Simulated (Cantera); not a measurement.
**Silicon oxide and oxynitride deposition: SiF4 + O2**

Input: 1 mol SiF4, 16 mol O2.

These are equilibrium values from Cantera (NASA tables, ideal gas, pure condensed phases), not measurements of a reactor. Candidate condensed phases: Si, SiO2; 17 gas species. The tables' values for SiF2, SiF3 are old estimates. The tables hold silica as quartz up to 1696 K and as liquid above; real silica turns to tridymite and cristobalite and melts near 1996 K. Equilibrium is a limit: real reactors are often held back by kinetics, nucleation or transport.

**Question.** Map the stable condensed phases over T = 1152, 1202, 1252, 1302, 1352, 1402, 1452, 1502, 1552, 1602, 1652, 1702 °C and P in Pa = 5, 17, 59, 210, 710, 2400, 8400, 29000, 100000.

**Answer.** 
```
T in °C \ P in Pa
              5     17     59    210    710   2400   8400  29000 100000
   1702       A      A      A      A      B      B      B      B      B
   1652       A      A      A      B      B      B      B      B      B
   1602       A      A      B      B      B      B      B      B      A
   1552       A      B      B      B      B      B      B      A      A
   1502       B      B      B      B      B      B      B      A      A
   1452       B      B      B      B      B      B      A      A      A
   1402       B      B      B      B      B      A      A      A      A
   1352       B      B      B      B      A      A      A      A      A
   1302       B      B      B      A      A      A      A      A      A
   1252       B      B      A      A      A      A      A      A      A
   1202       B      A      A      A      A      A      A      A      A
   1152       A      A      A      A      A      A      A      A      A
```
A: gas only; B: SiO2.
